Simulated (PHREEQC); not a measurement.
PHREEQC input (ion-association model, phreeqc.dat):

```
SOLUTION 1
  temp 25
  units mmol/kgw
  pH 7 charge
END
USE solution 1
INCREMENTAL_REACTIONS true
KINETICS 1
  Pyrite
    -m0 0.23
    -parms 1.5 0.67 0.5 -0.11
  -steps 5000 2920 4680 7300 11600 18500 29200 46800 73000 116000 185000 292000 468000 730000 1.16e+06 1.85e+06
  -cvode true
EQUILIBRIUM_PHASES 1
  Fe(OH)3(a) 0 0
  O2(g) -0.68 10
SELECTED_OUTPUT 1
  -reset false
  -pH true
  -pe true
  -ionic_strength true
  -water true
  -kinetic_reactants Pyrite
  -totals Fe S Fe(2) Fe(3) S(-2) S(6)
  -molalities H+ Fe+2 SO4-2 OH- O2 HSO4- S-2 HS- H2S FeOH+
    Fe(OH)3- FeSO4 FeHSO4+ Fe(HS)2 Fe(HS)3- Fe+3 FeOH+2 Fe(OH)2+ Fe(OH)3 Fe(OH)4-
    Fe(OH)2 Fe2(OH)2+4 Fe3(OH)4+5 FeSO4+ FeHSO4+2 Fe(SO4)2-
  -equilibrium_phases Fe(OH)3(a)
  -saturation_indices Pyrite
PRINT
  -reset false
END
```

Selected output (columns that matter, 16 of 16 rows; time (s) added in front):

```
time (s)	pH	mu	Fe	S	m_H+	m_SO4-2	m_OH-	m_HSO4-	m_Fe+3	m_FeOH+2	Fe(OH)3(a)	si_Pyrite	k_Pyrite	dk_Pyrite
5000	4.3749	7.8275e-05	8.0495e-06	2.5845e-05	4.2612e-05	2.5741e-05	2.4243e-10	1.0237e-07	6.397e-09	9.3123e-07	4.8727e-06	-232.43	0.22999	-1.2922e-05
7920	4.2042	0.000119	1.264e-05	3.9118e-05	6.327e-05	3.8883e-05	1.6403e-10	2.2749e-07	2.1229e-08	2.0629e-06	6.9194e-06	-231.39	0.22998	-6.6369e-06
12600	4.0357	0.0001821	2.0226e-05	5.9491e-05	9.3524e-05	5.895e-05	1.1161e-10	5.0395e-07	6.9742e-08	4.5347e-06	9.5202e-06	-230.37	0.22997	-1.0187e-05
19900	3.8753	0.00027745	3.2637e-05	8.9944e-05	0.00013578	8.8689e-05	7.7419e-11	1.0854e-06	2.1781e-07	9.6283e-06	1.2335e-05	-229.38	0.22996	-1.5226e-05
31500	3.7216	0.00042439	5.3642e-05	0.00013641	0.00019424	0.00013339	5.4586e-11	2.2955e-06	6.5379e-07	1.9885e-05	1.4565e-05	-228.43	0.22993	-2.3235e-05
50000	3.5774	0.00065033	8.9633e-05	0.00020773	0.00027205	0.00020009	3.9385e-11	4.7224e-06	1.8515e-06	3.945e-05	1.4234e-05	-227.52	0.2299	-3.566e-05
79200	3.4479	0.00098838	0.0001505	0.00031639	0.00036879	0.00029668	2.9417e-11	9.2584e-06	4.7796e-06	7.349e-05	7.6917e-06	-226.68	0.22984	-5.4325e-05
126000	3.3201	0.0014808	0.00024246	0.00048491	0.00049836	0.00043435	2.2086e-11	1.7796e-05	1.1068e-05	0.00012286	0	-225.91	0.22976	-8.4263e-05
199000	3.1909	0.0021445	0.00036946	0.00073892	0.00067592	0.00061849	1.654e-11	3.3311e-05	2.2454e-05	0.00017906	0	-225.22	0.22963	-0.000127
315000	3.0682	0.0030362	0.00056469	0.0011294	0.0009035	0.00086468	1.2586e-11	6.0167e-05	4.1199e-05	0.00023916	0	-224.61	0.22944	-0.00019522
500000	2.9482	0.0042246	0.00086611	0.0017322	0.0012013	0.0011936	9.6433e-12	0.00010641	6.9294e-05	0.00029402	0	-224.05	0.22913	-0.00030141
792000	2.8276	0.0058031	0.0013266	0.0026532	0.0015998	0.0016326	7.3888e-12	0.00018616	0.00010803	0.00033411	0	-223.53	0.22867	-0.00046046
1.26e+06	2.7016	0.0079737	0.0020398	0.0040795	0.0021597	0.0022364	5.5994e-12	0.00032891	0.00015958	0.00035412	0	-223.05	0.22796	-0.00071316
1.99e+06	2.5721	0.010949	0.0031124	0.0062248	0.002942	0.0030543	4.2163e-12	0.00058155	0.00022467	0.00035394	0	-222.59	0.22689	-0.0010726
3.15e+06	2.4375	0.015183	0.0047513	0.0095027	0.0040601	0.004186	3.1457e-12	0.0010375	0.0003086	0.00033986	0	-222.14	0.22525	-0.0016388
5e+06	2.3001	0.021271	0.0072559	0.014512	0.0056471	0.0057449	2.3386e-12	0.0018522	0.00041939	0.00031981	0	-221.71	0.22274	-0.0025043
```

Species that the database lacks are ignored.
